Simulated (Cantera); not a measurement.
Charge: 1 mol Al, 0.011 mol H₂O, 1.8 mol H₂.

Equilibrium computed with Cantera from the NASA thermochemical tables; the gas is ideal and each condensed phase is pure. Candidate condensed phases: Al, Al₂O₃, H₂O; 19 gas species. Mutual solubility and eutectic melting of coexisting phases are not modelled. Gases not in the tables: Al(OH)₃. Kinetics and transport are ignored.

**Question.** What condenses at these points (T in K, P in Pa): (1148, 13000); (1523, 10); (1223, 500000); (1598, 10); (1448, 3000000)?

**Answer.** 
```csv
T (K),P in Pa,condensed phases,Al condensed (%)
1148,13000,Al + Al₂O₃,100.0
1523,10,Al,54.0
1223,500000,Al + Al₂O₃,100.0
1598,10,gas only,0.0
1448,3000000,Al + Al₂O₃,100.0
```
